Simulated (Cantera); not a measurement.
Feed: 1 mol CHF₃, 0.29 mol H₂, equilibrated at 3323.15 K and 180 Pa.

Method: chemical equilibrium by Gibbs-energy minimisation in Cantera with the NASA 1993 tables (ideal gas, pure condensed phases). Candidate condensed phases: C, C₆H₆, C₇H₈, C₈H₁₈; 95 gas species. Equilibrium is a limit: real reactors are often held back by kinetics, nucleation or transport.

Base state: F 0.508, H 0.217, HF 0.126, C 0.0860, C₃ 0.0267, CF 0.0204, C₂ 0.0151, H₂ 0.000566 (mole fractions); condensed: gas only.

Q: What changes in the equilibrium state with this change: CHF₃ replaced by CH₃F?

A: 
```
species             before     after
----------------  --------  --------
H                    0.217     0.653
F                    0.508     0.118
HF                   0.126    0.0876
CF                  0.0204   0.00481
C₃                  0.0267    0.0280
C₂                  0.0151    0.0156
C                   0.0860    0.0874
CF₂               0.000127   6.89e-6
C₂H₂ (acetylene)   2.99e-6   2.79e-5
H₂                0.000566   0.00511
C₂H               0.000298  0.000925
CH                 2.41e-5   7.37e-5
```

Q: What changes in the equilibrium state with this change: H₂ from 0.29 to 4.6 mol?

A: 
| species | before | after |
|---|---|---|
| H | 0.217 | 0.695 |
| F | 0.508 | 0.131 |
| HF | 0.126 | 0.104 |
| C | 0.0860 | 0.0499 |
| CF | 0.0204 | 0.00307 |
| C₃ | 0.0267 | 0.00521 |
| C₂ | 0.0151 | 0.00509 |
| CF₂ | 0.000127 | 4.91e-6 |
| C₅ | 4.31e-5 | 2.83e-6 |
| H₂ | 0.000566 | 0.00580 |
| C₄ | 3.99e-5 | 4.51e-6 |

Q: What changes in the equilibrium state with this change: temperature from 3323.15 K to 2425 K?

A: 
```csv
species,before,after
HF,0.126,0.554
F,0.508,0.384
CF₂,0.000127,0.0518
H,0.217,0.000438
C,0.0860,3.19e-5
C₂,0.0151,7.52e-6
C₃,0.0267,8.28e-5
CF,0.0204,0.00988
CF₄,<1e-9,0.000121
CF₃,4.19e-9,0.000172
"C(graphite), mol",0,0.822
```
